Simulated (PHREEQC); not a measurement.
Part of a PHREEQC output (ion-association model, phreeqc.dat) (species under 1e-09 mol/kgw left out):

```
Initial solution 1.

-----------------------------Solution composition------------------------------

	Elements           Molality       Moles

	N(-3)             9.700e-04   9.700e-04
	S(6)              9.700e-04   9.700e-04

----------------------------Description of solution----------------------------

                                       pH  =   3.060      Charge balance
                                       pe  =   4.000
    Specific Conductance (µS/cm,  15°C)  = 402
                        Density (g/cm³)  =   0.99918
                               Volume (L)  =   1.00093
                        Activity of water  =   1.000
                 Ionic strength (mol/kgw)  =   2.787e-03
                       Mass of water (kg)  =   1.000e+00
                 Total alkalinity (eq/kg)  =  -9.700e-04
                       Temperature (°C)  =  15.00
                  Electrical balance (eq)  =  -1.798e-16
 Percent error, 100*(Cat-|An|)/(Cat+|An|)  =  -0.00
                               Iterations  =   6
                                  Total H  = 1.110173e+02
                                  Total O  = 5.551010e+01

----------------------------Distribution of species----------------------------

                                               Log       Log       Log    mole V
   Species          Molality    Activity  Molality  Activity     Gamma  cm³/mol

   H+              9.173e-04   8.701e-04    -3.037    -3.060    -0.023      0.00
   H2O             5.551e+01   1.000e+00     1.744    -0.000     0.000     18.03
N(-3)         9.700e-04
   NH4+            9.610e-04   9.065e-04    -3.017    -3.043    -0.025     17.59
   NH4SO4-         8.968e-06   8.471e-06    -5.047    -5.072    -0.025     34.15
S(6)          9.700e-04
   SO4-2           9.083e-04   7.254e-04    -3.042    -3.139    -0.098     12.96
   HSO4-           5.272e-05   4.980e-05    -4.278    -4.303    -0.025     39.47
   NH4SO4-         8.968e-06   8.471e-06    -5.047    -5.072    -0.025     34.15

------------------------------Saturation indices-------------------------------

  Phase               SI** log IAP   log K(288 K,   1 atm)

  H2(g)           -14.15    -17.23   -3.07  H2
  H2O(g)           -1.77     -0.00    1.77  H2O
  NH3(g)          -11.56     -9.54    2.01  NH3
  O2(g)           -58.45    -61.27   -2.81  O2

**For a gas, SI = log10(fugacity). Fugacity = pressure * phi / 1 atm.
  For ideal gases, phi = 1.
```

**Question.** What share of the S does its main species hold, and what mean charge does dissolved S carry?

**Answer.** SO4-2 holds 94 % of the S; over all its species the charge per S is -1.94.

Precipitation was switched off in this run. Rows of some solids may be left out of the saturation table. The pe isn't typed and stays at its default of 4, so the indices of metals, sulfur and redox gases mean little. Solids whose constants lack an enthalpy keep their 25 °C log K in the table.
